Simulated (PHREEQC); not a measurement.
PHREEQC input (ion-association model, phreeqc.dat):

```
SOLUTION 1
  temp 20
  units mol/kgw
  pH 7 charge
  Cl 0.0896
  Ca 0.0018
  Mg 0.043
END
```

Output (species under 1e-08 mol/kgw left out):

```
Initial solution 1.

-----------------------------Solution composition------------------------------

	Elements           Molality       Moles

	Ca                1.800e-03   1.800e-03
	Cl                8.960e-02   8.960e-02
	Mg                4.300e-02   4.300e-02

----------------------------Description of solution----------------------------

                                       pH  =   6.667      Charge balance
                                       pe  =   4.000
    Specific Conductance (µS/cm,  20°C)  = 7784
                        Density (g/cm³)  =   1.00179
                               Volume (L)  =   1.00250
                        Activity of water  =   0.998
                 Ionic strength (mol/kgw)  =   1.344e-01
                       Mass of water (kg)  =   1.000e+00
                 Total alkalinity (eq/kg)  =  -6.421e-18
                       Temperature (°C)  =  20.00
                  Electrical balance (eq)  =  -2.132e-14
 Percent error, 100*(Cat-|An|)/(Cat+|An|)  =  -0.00
                               Iterations  =   4
                                  Total H  = 1.110124e+02
                                  Total O  = 5.550622e+01

----------------------------Distribution of species----------------------------

                                               Log       Log       Log    mole V
   Species          Molality    Activity  Molality  Activity     Gamma  cm³/mol

   H+              2.644e-07   2.154e-07    -6.578    -6.667    -0.089      0.00
   OH-             4.283e-08   3.171e-08    -7.368    -7.499    -0.131     -3.88
   H2O             5.551e+01   9.977e-01     1.744    -0.001     0.000     18.05
Ca            1.800e-03
   Ca+2            1.800e-03   6.518e-04    -2.745    -3.186    -0.441    -17.44
Cl            8.960e-02
   Cl-             8.960e-02   6.691e-02    -1.048    -1.175    -0.127     18.21
Mg            4.300e-02
   Mg+2            4.300e-02   1.636e-02    -1.367    -1.786    -0.420    -20.89
   MgOH+           2.209e-07   1.738e-07    -6.656    -6.760    -0.104     (0)

------------------------------Saturation indices-------------------------------

  Phase               SI** log IAP   log K(293 K,   1 atm)

  H2(g)           -21.37    -24.46   -3.09  H2
  H2O(g)           -1.63     -0.00    1.63  H2O
  O2(g)           -42.25    -45.10   -2.85  O2

**For a gas, SI = log10(fugacity). Fugacity = pressure * phi / 1 atm.
  For ideal gases, phi = 1.
```

No solid was allowed to form. Rows of some solids may be left out of the saturation table. The pe isn't typed and stays at its default of 4, so the indices of metals, sulfur and redox gases mean little.
